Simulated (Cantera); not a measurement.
A perfectly stirred reactor is fed with 2.02 % C2H6, 1.92 % O2, 96.1 % N2, equivalence ratio 3.7, at 400000 Pa; it is held at 1425 K, and followed from long to short residence time.

Computed with Cantera and GRI-Mech 3.0 (53 species, 325 reactions). The temperature is held fixed by assumption; the heat of reaction is taken as removed at once.

Question: Predict: x(C2H6) at τ = 5.70 s; x(O2) at τ = 5.70 s; x(C2H6) at τ = 30.0 ms; x(O2) at τ = 30.0 ms; x(HCO) at τ = 30.0 ms; x(C2H) at τ = 30.0 ms; x(H2O2) at τ = 30.0 ms.

Answer: 
| Property | Result |
|---|---|
| x(C2H6) at τ = 5.70 s | 1.40e-5 |
| x(O2) at τ = 5.70 s | 0.000104 |
| x(C2H6) at τ = 30.0 ms | 0.000278 |
| x(O2) at τ = 30.0 ms | 0.00141 |
| x(HCO) at τ = 30.0 ms | 1.65e-8 |
| x(C2H) at τ = 30.0 ms | 2.82e-9 |
| x(H2O2) at τ = 30.0 ms | 1.44e-8 |
